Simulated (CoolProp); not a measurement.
A single-stage vapour-compression cycle with the fluid: evaporating at 195.15 K (dew point), condensing at 218.15 K (bubble point), superheat 10 K, subcooling 0 K, compressor efficiency 0.85, no pressure losses. The same conditions are run with several fluids, on thermodynamics alone (safety and materials aside).

Model: reference Helmholtz-energy equation of state of each fluid (CF4 (R14): Platzer 1990; R115: Lemmon 2016; R143a: Lemmon and Jacobsen 2000; propane: Lemmon 2009; CHF3 (R23): Penoncello 2003; hydrogen chloride: Thol 2018), in CoolProp. The equations of Platzer and Polt are older, rougher fits.

```tsv
fluid	cooling COP	pressure ratio	discharge temperature (K)	refrigerating effect (kJ/kg)	volumetric capacity (kJ/m³)
CF4 (R14)	?	2.18	243.8	71.9	5940
R115	6.58	3.97	237.2	124	134
R143a	6.50	?	250.8	225	?
propane	6.53	3.71	253.2	424	164
CHF3 (R23)	6.26	3.06	261.1	214	1160
hydrogen chloride	6.12	2.91	289.2	406	1330
```

Problem. What belongs in the gaps?

Solution. 
- CF4 (R14), cooling COP: 4.77
- R143a, pressure ratio: 3.84
- R143a, volumetric capacity (kJ/m³): 202
